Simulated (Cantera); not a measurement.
A perfectly stirred reactor is fed with 3.63 % C₂H₆, 16.5 % O₂, 79.9 % N₂, at 3.26 atm; it is adiabatic with a 473 K inlet, and is followed from long to short residence time, starting on the burning branch (τ in s: 0.037, 0.015, 0.0061, 0.0025, 0.00099, 0.0004, 0.00016, 6.5e-05, 2.6e-05, 1.1e-05, 4.2e-06).

Detailed kinetics in Cantera: GRI-Mech 3.0 (53 species, 325 reactions).

**Question.** Predict: blow-out, bracketed by the residence times tried; x(C₂H₆) at τ = 37.0 ms; x(O₂) at τ = 37.0 ms; x(C₂H) at τ = 37.0 ms; x(C₂H₄) at τ = 37.0 ms; x(CH₂O) at τ = 37.0 ms; x(C₂H₆) at τ = 0.400 ms; x(O₂) at τ = 0.400 ms; x(C₂H) at τ = 0.400 ms; x(C₂H₄) at τ = 0.400 ms; x(CH₂O) at τ = 0.400 ms.

**Answer.** 
```
Quantity                                                                        Value
------------------------------------------------  -----------------------------------
blow-out, bracketed by the residence times tried  burning at 0.160 ms, out at 65.0 µs
x(C₂H₆) at τ = 37.0 ms                                                        1.18e-6
x(O₂) at τ = 37.0 ms                                                           0.0375
x(C₂H) at τ = 37.0 ms                                                         4.50e-9
x(C₂H₄) at τ = 37.0 ms                                                        3.78e-6
x(CH₂O) at τ = 37.0 ms                                                        5.31e-7
x(C₂H₆) at τ = 0.400 ms                                                       3.41e-5
x(O₂) at τ = 0.400 ms                                                          0.0417
x(C₂H) at τ = 0.400 ms                                                        3.56e-8
x(C₂H₄) at τ = 0.400 ms                                                       4.45e-5
x(CH₂O) at τ = 0.400 ms                                                       1.96e-5
```
